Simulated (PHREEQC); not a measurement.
0.063 g of hydrous ferric oxide (600 m²/g; 0.2 weak and 0.005 strong sites per Fe, Dzombak-Morel constants, diffuse double layer) in 1 kg of water with 0.005 mol/kgw of an inert sodium salt and 0.01 mmol/kgw NaAsO2, at 25 °C; the pH is set by adding NaOH or the inert anion's acid. The system is closed to oxygen. No CO2 enters from the air. Nothing may precipitate in this run.

Computed with PHREEQC (ion-association model, wateq4f.dat).

```tsv
pH	As sorbed (%)	surface charge σ (C/m²)	surface potential ψ (mV)
3	85.2	0.289	213
3.5	91.6	0.233	205
4	94.1	0.177	192
4.5	95.3	?	176
5	?	0.088	157
5.5	96.1	0.059	136
6	96.2	0.037	113
6.5	96.3	?	?
7	96.3	0.013	62
7.5	96.2	0.006	34
8	96.0	0.001	6
8.5	95.5	-0.004	-22
9	93.7	-0.009	-50
```

Question: What belongs in the gaps?

Answer: 
- 4.5, surface charge σ (C/m²): 0.128
- 5, As sorbed (%): 95.8
- 6.5, surface charge σ (C/m²): 0.022
- 6.5, surface potential ψ (mV): 88

The oxide is taken as insoluble; below pH 4 it would dissolve.
